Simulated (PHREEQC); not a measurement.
Part of a PHREEQC output (ion-association model, wateq4f.dat) (species under 1e-09 mol/kgw left out):

```
Initial solution 1.

-----------------------------Solution composition------------------------------

	Elements           Molality       Moles

	B                 1.400e-02   1.400e-02
	Na                4.700e-03   4.700e-03

----------------------------Description of solution----------------------------

                                       pH  =   8.588      Charge balance
                                       pe  =   4.000
                        Activity of water  =   1.000
                 Ionic strength (mol/kgw)  =   4.700e-03
                       Mass of water (kg)  =   1.000e+00
                 Total alkalinity (eq/kg)  =   4.700e-03
                       Temperature (°C)  =  70.00
                  Electrical balance (eq)  =  -3.852e-16
 Percent error, 100*(Cat-|An|)/(Cat+|An|)  =  -0.00
                               Iterations  =   8
                                  Total H  = 1.110499e+02
                                  Total O  = 5.554828e+01

----------------------------Distribution of species----------------------------

                                               Log       Log       Log    mole V
   Species          Molality    Activity  Molality  Activity     Gamma  cm³/mol

   OH-             6.475e-05   5.968e-05    -4.189    -4.224    -0.035     (0)
   H+              2.777e-09   2.582e-09    -8.556    -8.588    -0.032      0.00
   H2O             5.551e+01   9.997e-01     1.744    -0.000     0.000     18.43
B             1.400e-02
   H3BO3           9.365e-03   9.375e-03    -2.029    -2.028     0.000     (0)
   H2BO3-          4.635e-03   4.265e-03    -2.334    -2.370    -0.036     (0)
Na            4.700e-03
   Na+             4.700e-03   4.339e-03    -2.328    -2.363    -0.035     (0)

------------------------------Saturation indices-------------------------------

  Phase               SI** log IAP   log K(343 K,   1 atm)

  H2(g)           -25.18    -28.50   -3.32  H2
  H2O(g)           -0.50     -0.00    0.50  H2O
  O2(g)           -19.68    -22.77   -3.09  O2

**For a gas, SI = log10(fugacity). Fugacity = pressure * phi / 1 atm.
  For ideal gases, phi = 1.
```

**Question.** What share of the B does its main species hold, and what mean charge does dissolved B carry?

**Answer.** H3BO3 holds 67 % of the B; over all its species the charge per B is -0.33.

No solid was allowed to form. Complexes and solids missing from the database can't appear. Away from 25 °C the constants follow the database's enthalpies or fits; those with neither stay at their 25 °C values. Rows of some solids may be left out of the saturation table. The pe isn't typed and stays at its default of 4, so the indices of metals, sulfur and redox gases mean little. Solids whose constants lack an enthalpy keep their 25 °C log K in the table.
